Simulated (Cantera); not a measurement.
A Cantera script and its output.

```python
import numpy as np
import cantera as ct

gas = ct.Solution("gri30.yaml")
gas.TPX = 750, 2000000, {'C2H4': 1, 'O2': 1.88, 'N2': 7.05}
inlet = ct.Reservoir(gas, clone=True)
gas.equilibrate("HP")  # start burning
reactor = ct.IdealGasConstPressureReactor(gas, energy="on", clone=False)
exhaust = ct.Reservoir(gas, clone=True)
tau = [0.021, 0.0097, 0.0045, 0.0021, 0.00098, 0.00046, 0.00021, 0.0001, 4.7e-05, 2.2e-05, 1e-05][0]
for a, b in ((inlet, reactor), (reactor, exhaust)):
    ct.MassFlowController(a, b, mdot=lambda t: reactor.mass / tau)
net = ct.ReactorNet([reactor])
show = ['C2H4', 'O2', 'H2', 'NO', 'H2O', 'C2H6', 'NO2']

rows = []
print(f"{'tau/s':>10s}{'T/K':>9s}" + "".join(f"{s:>11s}" for s in show))
for tau in [0.021, 0.0097, 0.0045, 0.0021, 0.00098, 0.00046, 0.00021, 0.0001, 4.7e-05, 2.2e-05, 1e-05]:
    net.initial_time = 0.0
    net.advance(30 * tau)
    before = gas.X
    net.advance(40 * tau)
    drift = np.max(np.abs(gas.X - before) / (gas.X + 1e-9))
    rows.append([gas.T, *gas[show].X, drift])
    print(f"{tau:10.3e}{gas.T:9.1f}" + "".join(f"{x:11.3e}" for x in gas[show].X))
```

Output:

```
     tau/s      T/K       C2H4         O2         H2         NO        H2O       C2H6        NO2
 2.100e-02   2473.9  8.214e-07  1.788e-05  6.315e-02  1.468e-04  1.167e-01  9.881e-11  2.995e-09
 9.700e-03   2473.0  1.712e-06  3.184e-05  6.303e-02  1.829e-04  1.167e-01  3.437e-10  3.895e-09
 4.500e-03   2471.6  3.485e-06  5.916e-05  6.280e-02  2.310e-04  1.167e-01  1.160e-09  5.258e-09
 2.100e-03   2469.6  6.921e-06  1.110e-04  6.241e-02  2.868e-04  1.168e-01  3.653e-09  7.178e-09
 9.800e-04   2466.7  1.350e-05  2.080e-04  6.179e-02  3.431e-04  1.169e-01  1.062e-08  9.752e-09
 4.600e-04   2462.7  2.579e-05  3.843e-04  6.085e-02  3.902e-04  1.172e-01  2.790e-08  1.307e-08
 2.100e-04   2456.2  4.963e-05  7.155e-04  5.950e-02  4.222e-04  1.175e-01  6.800e-08  1.758e-08
 1.000e-04   2446.6  9.104e-05  1.268e-03  5.788e-02  4.322e-04  1.179e-01  1.425e-07  2.319e-08
 4.700e-05   2431.0  1.685e-04  2.245e-03  5.590e-02  4.170e-04  1.183e-01  2.805e-07  3.045e-08
 2.200e-05   2405.6  3.198e-04  3.999e-03  5.353e-02  3.682e-04  1.184e-01  5.454e-07  3.883e-08
 1.000e-05   2360.1  6.655e-04  7.501e-03  5.052e-02  2.729e-04  1.181e-01  1.190e-06  4.643e-08
```

Model: GRI-Mech 3.0 (53 species, 325 reactions), integrated in Cantera. GRI-Mech 3.0 was tuned for natural gas; its chemistry of ethylene as a main component is partial and can be far from experiment. The pressure lies above the range GRI-Mech 3.0 was tuned for (to about 10 atm).
